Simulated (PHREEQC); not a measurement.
PHREEQC input (ion-association model, phreeqc.dat):

```
SOLUTION 1
  temp 25
  units mol/kgw
  pH 7 charge
  S(6) 0.11
  Cl 0.0073
  Na 0.0073
END
```

Output (species under 1e-08 mol/kgw left out):

```
Initial solution 1.

-----------------------------Solution composition------------------------------

	Elements           Molality       Moles

	Cl                7.300e-03   7.300e-03
	Na                7.300e-03   7.300e-03
	S(6)              1.100e-01   1.100e-01

----------------------------Description of solution----------------------------

                                       pH  =   0.976      Charge balance
                                       pe  =   4.000
    Specific Conductance (µS/cm,  25°C)  = 43290
                        Density (g/cm³)  =   1.00414
                               Volume (L)  =   1.00704
                        Activity of water  =   0.996
                 Ionic strength (mol/kgw)  =   1.586e-01
                       Mass of water (kg)  =   1.000e+00
                 Total alkalinity (eq/kg)  =  -2.200e-01
                       Temperature (°C)  =  25.00
                  Electrical balance (eq)  =  -5.035e-10
 Percent error, 100*(Cat-|An|)/(Cat+|An|)  =  -0.00
                               Iterations  =   8
                                  Total H  = 1.112324e+02
                                  Total O  = 5.594622e+01

----------------------------Distribution of species----------------------------

                                               Log       Log       Log    mole V
   Species          Molality    Activity  Molality  Activity     Gamma  cm³/mol

   H+              1.309e-01   1.056e-01    -0.883    -0.976    -0.093      0.00
   H2O             5.551e+01   9.957e-01     1.744    -0.002     0.000     18.07
Cl            7.300e-03
   Cl-             7.300e-03   5.349e-03    -2.137    -2.272    -0.135     18.41
Na            7.300e-03
   Na+             7.068e-03   5.368e-03    -2.151    -2.270    -0.119     -0.99
   NaSO4-          2.325e-04   1.768e-04    -3.634    -3.753    -0.119     17.09
S(6)          1.100e-01
   HSO4-           8.911e-02   6.744e-02    -1.050    -1.171    -0.121     40.61
   SO4-2           2.066e-02   6.570e-03    -1.685    -2.182    -0.498     15.90
   NaSO4-          2.325e-04   1.768e-04    -3.634    -3.753    -0.119     17.09

------------------------------Saturation indices-------------------------------

  Phase               SI** log IAP   log K(298 K,   1 atm)

  H2(g)           -10.00    -13.10   -3.10  H2
  H2O(g)           -1.50     -0.00    1.50  H2O
  Halite           -6.11     -4.54    1.57  NaCl
  O2(g)           -63.29    -66.18   -2.89  O2

**For a gas, SI = log10(fugacity). Fugacity = pressure * phi / 1 atm.
  For ideal gases, phi = 1.
```

Precipitation was switched off in this run. Rows of some solids may be left out of the saturation table. The pe isn't typed and stays at its default of 4, so the indices of metals, sulfur and redox gases mean little.
